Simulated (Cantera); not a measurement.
Cantera with NASA thermochemical tables; ideal gases at 1 bar, condensed phases pure. Values are per mole of reaction as written; species without (g) are pure solids or liquids, kept so even where they would boil at 1 bar.

**Question.** Between 300 and 1048 K, where is each reaction favourable under standard conditions?
- 2 CrN + NO(g) → Cr₂N + N₂O(g)

**Answer.** 
- 2 CrN + NO(g) → Cr₂N + N₂O(g): ΔG° is 99 kJ at 300 K and 105 kJ at 1048 K; it stays positive (K < 1). ΔH° is 97 kJ and ΔS° -8 J/K at 1048 K.
